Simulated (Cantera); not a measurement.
An isothermal, constant-pressure homogeneous reactor starts with C2H4 : O2 : N2 = 0.021 : 0.0063 : 1 (molar parts), at 1450 K and 0.510 bar. Integrator tolerance rtol = 1e-08.

Cantera simulation using GRI-Mech 3.0 (53 species, 325 reactions); the numbers are that mechanism's predictions, not measurements. GRI-Mech 3.0 was tuned for natural gas; its chemistry of ethylene as a main component is partial and can be far from experiment. GRI-Mech 3.0 stops at C3 and has no aromatics, soot or wall deposition, so with more carbon than oxygen in the feed, carbon stays in small species such as C2H2 where larger ones or solid carbon would form.

### Question
What does this change do: pressure from 0.510 bar to 10.0 bar?

### Answer
```
quantity                                              before                                      after
-----------------  -----------------------------------------  -----------------------------------------
x(C2H4) at 1.00 s    7.00e-5 (gas-phase equilibrium 1.53e-5)   0.00100 (gas-phase equilibrium 0.000222)
x(O2) at 1.00 s       1.71e-7 (gas-phase equilibrium <1e-12)      <1e-12 (gas-phase equilibrium <1e-12)
x(N2O) at 1.00 s       <1e-12 (gas-phase equilibrium <1e-12)      <1e-12 (gas-phase equilibrium <1e-12)
x(HCO) at 1.00 s   1.59e-11 (gas-phase equilibrium 2.58e-11)  7.13e-11 (gas-phase equilibrium 1.07e-10)
x(CH2O) at 1.00 s   3.29e-9 (gas-phase equilibrium 6.96e-11)    5.21e-9 (gas-phase equilibrium 1.19e-9)
x(C2H2) at 1.00 s     0.0149 (gas-phase equilibrium 0.00247)     0.0128 (gas-phase equilibrium 0.00211)
x(CH3) at 1.00 s     2.87e-6 (gas-phase equilibrium 2.58e-7)    1.56e-6 (gas-phase equilibrium 9.19e-7)
```

### Question
What does this change do: temperature 1450 to 1025 K?

### Answer
```tsv
quantity	before	after
x(C2H4) at 1.00 s	7.00e-5 (gas-phase equilibrium 1.53e-5)	0.0139 (gas-phase equilibrium 0.00125)
x(O2) at 1.00 s	1.71e-7 (gas-phase equilibrium <1e-12)	1.16e-5 (gas-phase equilibrium <1e-12)
x(N2O) at 1.00 s	<1e-12 (gas-phase equilibrium <1e-12)	2.08e-10 (gas-phase equilibrium <1e-12)
x(HCO) at 1.00 s	1.59e-11 (gas-phase equilibrium 2.58e-11)	2.14e-10 (gas-phase equilibrium <1e-12)
x(CH2O) at 1.00 s	3.29e-9 (gas-phase equilibrium 6.96e-11)	3.17e-5 (gas-phase equilibrium 1.90e-11)
x(C2H2) at 1.00 s	0.0149 (gas-phase equilibrium 0.00247)	0.000894 (gas-phase equilibrium 0.00145)
x(CH3) at 1.00 s	2.87e-6 (gas-phase equilibrium 2.58e-7)	3.91e-7 (gas-phase equilibrium 1.84e-8)
```
